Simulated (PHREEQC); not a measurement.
PHREEQC input (ion-association model, wateq4f.dat):

```
SOLUTION 1
  temp 75
  units mol/kgw
  pH 7 charge
  S(-2) 0.0011
  N(-3) 0.0011
  C(4) 0.015
  Na 0.015
  Cl 0.0003
  Mn(2) 0.00015
END
```

Output:

```
Initial solution 1.

-----------------------------Solution composition------------------------------

	Elements           Molality       Moles

	C(4)              1.500e-02   1.500e-02
	Cl                3.000e-04   3.000e-04
	Mn(2)             1.500e-04   1.500e-04
	N(-3)             1.100e-03   1.100e-03
	Na                1.500e-02   1.500e-02
	S(-2)             1.100e-03   1.100e-03

----------------------------Description of solution----------------------------

                                       pH  =   7.670      Charge balance
                                       pe  =   4.000
                        Activity of water  =   0.999
                 Ionic strength (mol/kgw)  =   1.578e-02
                       Mass of water (kg)  =   1.000e+00
                 Total alkalinity (eq/kg)  =   1.610e-02
                       Total CO2 (mol/kg)  =   1.500e-02
                       Temperature (°C)  =  75.00
                  Electrical balance (eq)  =   1.971e-12
 Percent error, 100*(Cat-|An|)/(Cat+|An|)  =   0.00
                               Iterations  =   8
                                  Total H  = 1.110319e+02
                                  Total O  = 5.555068e+01

----------------------------Distribution of species----------------------------

                                               Log       Log       Log    mole V
   Species          Molality    Activity  Molality  Activity     Gamma  cm³/mol

   OH-             1.053e-05   9.130e-06    -4.978    -5.040    -0.062     (0)
   H+              2.404e-08   2.136e-08    -7.619    -7.670    -0.051      0.00
   H2O             5.551e+01   9.994e-01     1.744    -0.000     0.000     18.48
C(4)          1.500e-02
   HCO3-           1.407e-02   1.232e-02    -1.852    -1.909    -0.058     (0)
   CO2             5.508e-04   5.528e-04    -3.259    -3.257     0.002     (0)
   NaCO3-          1.029e-04   9.012e-05    -3.987    -4.045    -0.058     (0)
   NaHCO3          8.916e-05   8.948e-05    -4.050    -4.048     0.002     (0)
   MnCO3           8.010e-05   8.039e-05    -4.096    -4.095     0.002     (0)
   CO3-2           7.357e-05   4.324e-05    -4.133    -4.364    -0.231     (0)
   MnHCO3+         2.942e-05   2.571e-05    -4.531    -4.590    -0.059     (0)
Cl            3.000e-04
   Cl-             3.000e-04   2.604e-04    -3.523    -3.584    -0.062     (0)
   MnCl+           2.841e-08   2.483e-08    -7.547    -7.605    -0.059     (0)
   MnCl2           2.811e-12   2.821e-12   -11.551   -11.550     0.002     (0)
   MnCl3-          2.315e-16   2.023e-16   -15.635   -15.694    -0.059     (0)
H(0)          4.203e-27
   H2              2.101e-27   2.109e-27   -26.678   -26.676     0.002     (0)
Mn(2)         1.500e-04
   MnCO3           8.010e-05   8.039e-05    -4.096    -4.095     0.002     (0)
   Mn+2            3.940e-05   2.341e-05    -4.404    -4.631    -0.226     (0)
   MnHCO3+         2.942e-05   2.571e-05    -4.531    -4.590    -0.059     (0)
   MnOH+           1.057e-06   9.233e-07    -5.976    -6.035    -0.059     (0)
   MnCl+           2.841e-08   2.483e-08    -7.547    -7.605    -0.059     (0)
   MnCl2           2.811e-12   2.821e-12   -11.551   -11.550     0.002     (0)
   MnCl3-          2.315e-16   2.023e-16   -15.635   -15.694    -0.059     (0)
   Mn(OH)3-        4.348e-17   3.800e-17   -16.362   -16.420    -0.059     (0)
N(-3)         1.100e-03
   NH4+            7.492e-04   6.520e-04    -3.125    -3.186    -0.060     (0)
   NH3             3.508e-04   3.508e-04    -3.455    -3.455     0.000     (0)
Na            1.500e-02
   Na+             1.481e-02   1.291e-02    -1.830    -1.889    -0.059     (0)
   NaCO3-          1.029e-04   9.012e-05    -3.987    -4.045    -0.058     (0)
   NaHCO3          8.916e-05   8.948e-05    -4.050    -4.048     0.002     (0)
O(0)          1.229e-25
   O2              6.146e-26   6.169e-26   -25.211   -25.210     0.002     (0)
S(-2)         1.100e-03
   HS-             1.031e-03   8.947e-04    -2.987    -3.048    -0.062     (0)
   H2S             6.838e-05   6.863e-05    -4.165    -4.163     0.002     (0)
   S-2             1.629e-07   9.502e-08    -6.788    -7.022    -0.234     (0)

------------------------------Saturation indices-------------------------------

  Phase               SI** log IAP   log K(348 K,   1 atm)

  Birnessite       -9.55     34.05   43.60  MnO2
  CO2(g)           -1.38     -3.26   -1.87  CO2
  H2(g)           -23.34    -26.68   -3.34  H2
  H2O(g)           -0.40     -0.00    0.40  H2O
  H2S(g)           -2.69     -4.16   -1.48  H2S
  Halite           -7.15     -5.47    1.68  NaCl
  Hausmannite       5.03     55.47   50.44  Mn3O4
  Manganite        -2.96     22.38   25.34  MnOOH
  MnCl2:4H2O      -16.34    -11.80    4.54  MnCl2:4H2O
  MnS(Green)       -3.20     -0.01    3.19  MnS
  Nahcolite        -3.64     -3.80   -0.16  NaHCO3
  Natron           -8.49     -8.14    0.35  Na2CO3:10H2O
  NH3(g)           -4.36     -3.45    0.91  NH3
  Nsutite          -8.51     34.05   42.56  MnO2
  O2(g)           -22.11    -25.21   -3.10  O2
  Pyrochroite      -4.49     10.71   15.20  Mn(OH)2
  Pyrolusite       -0.48     34.05   34.53  MnO2
  Rhodochrosite     2.29     -8.99  -11.28  MnCO3
  Rhodochrosite(d)   1.40     -8.99  -10.39  MnCO3
  Sulfur           15.17      0.98  -14.19  S
  Thermonatrite    -7.97     -8.14   -0.17  Na2CO3:H2O
  Trona            -9.25    -11.94   -2.69  NaHCO3:Na2CO3:2H2O

**For a gas, SI = log10(fugacity). Fugacity = pressure * phi / 1 atm.
  For ideal gases, phi = 1.
```

No solid was allowed to form. Examples of supersaturated solids here: Rhodochrosite. Others may be too. Constants without temperature data keep their 25 °C values here. The polysulfide entries of wateq4f.dat were taken out for this run. Rows of some solids may be left out of the saturation table. The pe isn't typed and stays at its default of 4, so the indices of metals, sulfur and redox gases mean little. Solids whose constants lack an enthalpy keep their 25 °C log K in the table.
